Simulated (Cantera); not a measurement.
# Equilibrium for nitride etching: TiN + O2 + N2

A closed system holds: 1 mol TiN, 1.7 mol O2, 0.53 mol N2, held at 0.0133 bar.

Method: chemical equilibrium by Gibbs-energy minimisation in Cantera with the NASA 1993 tables (ideal gas, pure condensed phases). Candidate condensed phases: Ti, TiN, TiO, TiO2, Ti2O3, Ti3O5, Ti4O7; 12 gas species. The numbers say what is thermodynamically allowed, not how fast it happens.

From 1073 K to 1973 K the condensed part is TiO2(rutile).

```
T (K)   x N2   x O2      x NO       x O    x TiO2    x NO2     x N2O       x N  n TiO2(rutile)
-----  -----  -----  --------  --------  --------  -------  --------  --------  --------------
1073   0.595  0.405   7.97e-5   6.85e-9    <1e-12  4.30e-7  6.15e-10    <1e-12            1.00
1173   0.595  0.405  0.000191   7.70e-8    <1e-12  5.93e-7   1.37e-9    <1e-12            1.00
1273   0.595  0.404  0.000399   5.92e-7    <1e-12  7.79e-7   2.69e-9    <1e-12            1.00
1373   0.595  0.404  0.000748   3.39e-6    <1e-12  9.84e-7   4.83e-9    <1e-12            1.00
1473   0.595  0.404   0.00129   1.54e-5  3.03e-11  1.21e-6   8.01e-9    <1e-12            1.00
1573   0.594  0.404   0.00207   5.75e-5  7.45e-10  1.44e-6   1.25e-8  2.41e-12            1.00
1673   0.594  0.403   0.00314  0.000184   1.24e-8  1.69e-6   1.85e-8  2.15e-11            1.00
1773   0.593  0.402   0.00454  0.000516   1.48e-7  1.94e-6   2.63e-8  1.50e-10            1.00
1873   0.592  0.401   0.00631   0.00130   1.36e-6  2.19e-6   3.60e-8  8.50e-10           1.000
1973   0.590  0.398   0.00847   0.00296   9.83e-6  2.44e-6   4.78e-8   4.04e-9           1.000
```
x: gas mole fraction; n: condensed amount in mol.
